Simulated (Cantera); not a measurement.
Charge: 1 mol Si, 20 mol NH3, 30 mol CO, at 0.133 bar.

Cantera equilibrium calculation (NASA polynomials, part measured and part estimated; ideal gas, pure solids and liquids). Candidate condensed phases: C, C6H6, C7H8, C8H18, H2O, Si, SiC, SiO2, Si2N2O, Si3N4; 151 gas species. The numbers say what is thermodynamically allowed, not how fast it happens. All values below are at 900 K.

Base state: H2 0.434, CO 0.291, N2 0.163, CO2 0.0630, H2O 0.0409, CH4 0.00783, NH3 1.87e-5 (mole fractions); condensed: C(graphite) + SiO2(β-quartz).

Task: What changes in the equilibrium state with this change: pressure from 0.133 bar to 95.0 mbar?

Result: 
```
species               before    after
-------------------  -------  -------
H2                     0.434    0.438
CO                     0.291    0.313
N2                     0.163    0.160
CO2                   0.0630   0.0520
H2O                   0.0409   0.0316
NH3                  1.87e-5  1.33e-5
CH4                  0.00783  0.00568
C(graphite), mol        7.87     6.86
SiO2(β-quartz), mol     1.00     1.00
```

Task: What changes in the equilibrium state with this change: pressure from 0.133 bar to 22.0 mbar?

Result: 
```tsv
species	before	after
H2	0.434	0.442
CO	0.291	0.379
N2	0.163	0.151
CO2	0.0630	0.0176
H2O	0.0409	0.00894
NH3	1.87e-5	3.04e-6
CH4	0.00783	0.00134
C(graphite), mol	7.87	3.67
SiO2(β-quartz), mol	1.00	1.00
```
